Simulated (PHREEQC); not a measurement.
PHREEQC input (ion-association model, phreeqc.dat):

```
SOLUTION 1
  temp 25
  units mmol/kgw
  pH 7 charge
  Na 6.1
  P 37
  K 111
END
```

Output (species under 1e-10 mol/kgw left out):

```
Initial solution 1.

-----------------------------Solution composition------------------------------

	Elements           Molality       Moles

	K                 1.110e-01   1.110e-01
	Na                6.100e-03   6.100e-03
	P                 3.700e-02   3.700e-02

----------------------------Description of solution----------------------------

                                       pH  =  12.043      Charge balance
                                       pe  =   4.000
    Specific Conductance (µS/cm,  25°C)  = 12411
                        Density (g/cm³)  =   1.00476
                               Volume (L)  =   1.00350
                        Activity of water  =   0.997
                 Ionic strength (mol/kgw)  =   2.074e-01
                       Mass of water (kg)  =   1.000e+00
                 Total alkalinity (eq/kg)  =   8.010e-02
                       Temperature (°C)  =  25.00
                  Electrical balance (eq)  =  -1.654e-11
 Percent error, 100*(Cat-|An|)/(Cat+|An|)  =  -0.00
                               Iterations  =  13
                                  Total H  = 1.110380e+02
                                  Total O  = 5.567006e+01

----------------------------Distribution of species----------------------------

                                               Log       Log       Log    mole V
   Species          Molality    Activity  Molality  Activity     Gamma  cm³/mol

   OH-             1.584e-02   1.115e-02    -1.800    -1.953    -0.152     -3.48
   H2O             5.551e+01   9.971e-01     1.744    -0.001     0.000     18.07
K             1.110e-01
   K+              1.104e-01   7.831e-02    -0.957    -1.106    -0.149      9.35
   KHPO4-          5.527e-04   4.112e-04    -3.257    -3.386    -0.128     38.75
Na            6.100e-03
   Na+             6.068e-03   4.527e-03    -2.217    -2.344    -0.127     -0.92
   NaHPO4-         3.195e-05   2.377e-05    -4.495    -4.624    -0.128     48.37
P             3.700e-02
   PO4-3           2.726e-02   1.341e-03    -1.565    -2.872    -1.308    -19.85
   HPO4-2          9.157e-03   2.693e-03    -2.038    -2.570    -0.532      8.31
   KHPO4-          5.527e-04   4.112e-04    -3.257    -3.386    -0.128     38.75
   NaHPO4-         3.195e-05   2.377e-05    -4.495    -4.624    -0.128     48.37
   H2PO4-          5.277e-08   3.925e-08    -7.278    -7.406    -0.128     33.84

------------------------------Saturation indices-------------------------------

  Phase               SI** log IAP   log K(298 K,   1 atm)

  H2(g)           -32.14    -35.24   -3.10  H2
  H2O(g)           -1.50     -0.00    1.50  H2O
  O2(g)           -19.02    -21.91   -2.89  O2

**For a gas, SI = log10(fugacity). Fugacity = pressure * phi / 1 atm.
  For ideal gases, phi = 1.
```

No solid was allowed to form. Rows of some solids may be left out of the saturation table. The pe isn't typed and stays at its default of 4, so the indices of metals, sulfur and redox gases mean little.
